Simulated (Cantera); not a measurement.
Input (Python, Cantera) and output of one run.

```python
import numpy as np
import cantera as ct

gas_names = """
    NO CrO3
""".split()
cond_names = """
    Cr2N(s) CrN(s)
""".split()


# ... load() reads the species with a 1 bar reference pressure and builds the phases ...
species = {s.name: s for s in load("nasa_gas.yaml", gas_names) + load("nasa_condensed.yaml", cond_names)}
# Each term lists the table entries of one substance; the one whose range holds T is used.
reactions = {
    '3 NO(g) + 4 Cr2N = CrO3(g) + 7 CrN':
        [(-3, ['NO']), (-4, ['Cr2N(s)']), (1, ['CrO3']), (7, ['CrN(s)'])],
}


def pick(names, T):
    return next(species[n] for n in names if species[n].thermo.min_temp <= T <= species[n].thermo.max_temp)


results = []
for label, terms in reactions.items():
    print(label)
    print("     T/K   dH/kJ  dS/(J/K)   dG/kJ   log10 K")
    for T in [823, 923, 1023, 1123, 1223, 1323, 1423, 1523, 1623, 1723, 1823]:
        used = [(nu, pick(names, T)) for nu, names in terms]
        dH = sum(nu * s.thermo.h(T) for nu, s in used) / 1e6
        dS = sum(nu * s.thermo.s(T) for nu, s in used) / 1e3
        dG = dH - T * dS / 1e3
        logK = -dG * 1e6 / (ct.gas_constant * T * np.log(10))
        results.append((label, T, dH, dS, dG, logK, [s.name for _, s in used]))
        print(f"{T:8g} {dH:8.1f} {dS:8.1f} {dG:8.1f} {logK:8.2f}")
```

Result:

```
3 NO(g) + 4 Cr2N = CrO3(g) + 7 CrN
     T/K   dH/kJ  dS/(J/K)   dG/kJ   log10 K
     823   -876.7   -343.8   -593.7    37.68
     923   -877.2   -344.3   -559.3    31.65
    1023   -878.4   -345.6   -524.8    26.80
    1123   -880.3   -347.4   -490.2    22.80
    1223   -882.9   -349.6   -455.3    19.45
    1323   -886.2   -352.2   -420.3    16.59
    1423   -890.2   -355.1   -384.9    14.13
    1523   -894.9   -358.3   -349.2    11.98
    1623   -900.2   -361.7   -313.2    10.08
    1723   -906.2   -365.2   -276.9     8.39
    1823   -912.9   -369.0   -240.2     6.88
```

Standard-state values (1 bar) from the NASA 1993 polynomials, evaluated with Cantera. Condensed species are held in their standard states even where they would react or evaporate.
